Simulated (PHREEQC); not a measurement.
Solution (20 °C): 0.24 mmol/kgw HF, 42 mmol/kgw (CH3)4NF, 2.8 mmol/kgw H2SiF6 and 9.6 mmol/kgw H3PO4. Closed to the air; pH follows from the charge balance.

The numbers come from PHREEQC with the ion-association model, phreeqc.dat.

This is a speciation only: nothing precipitates in the calculation.

Question: Predict the pH.

Answer: pH 3.35.

Question: In which forms is P present?

Answer: H2PO4- 95 %, H3PO4 4.9 % of the P.

(CH3)4N+ isn't in the database: it is added as a free cation with an ion size of 4 Å. SiF6-2 is the database's only silicon fluoride.
